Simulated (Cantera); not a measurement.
An isothermal, constant-pressure homogeneous reactor starts with CH₄ : CO₂ : H₂ = 1 : 1 : 0.1 (molar parts), at 1500 K and 9.10 bar. Integrator tolerance rtol = 1e-08.

Detailed kinetics in Cantera: GRI-Mech 3.0 (53 species, 325 reactions).

What does this change do: pressure from 9.10 bar to 1.01 bar?


| quantity | before | after |
|---|---|---|
| x(CH₄) at 30.0 s | 0.0998 (gas-phase equilibrium 0.00550) | 0.0412 (gas-phase equilibrium 0.000623) |
| x(CO₂) at 30.0 s | 0.0391 (gas-phase equilibrium 0.00150) | 0.0347 (gas-phase equilibrium 0.000171) |
| x(H₂) at 30.0 s | 0.336 (gas-phase equilibrium 0.503) | 0.387 (gas-phase equilibrium 0.511) |
| x(OH) at 30.0 s | 2.23e-8 (gas-phase equilibrium 9.50e-10) | 6.71e-8 (gas-phase equilibrium 3.25e-10) |
| x(H₂O₂) at 30.0 s | <1e-12 (gas-phase equilibrium <1e-12) | <1e-12 (gas-phase equilibrium <1e-12) |
| x(CH₂) at 30.0 s | 1.82e-10 (gas-phase equilibrium 6.32e-12) | 9.17e-10 (gas-phase equilibrium 6.34e-12) |
| x(CH₂CO) at 30.0 s | 2.86e-6 (gas-phase equilibrium 9.98e-8) | 4.17e-6 (gas-phase equilibrium 1.12e-8) |
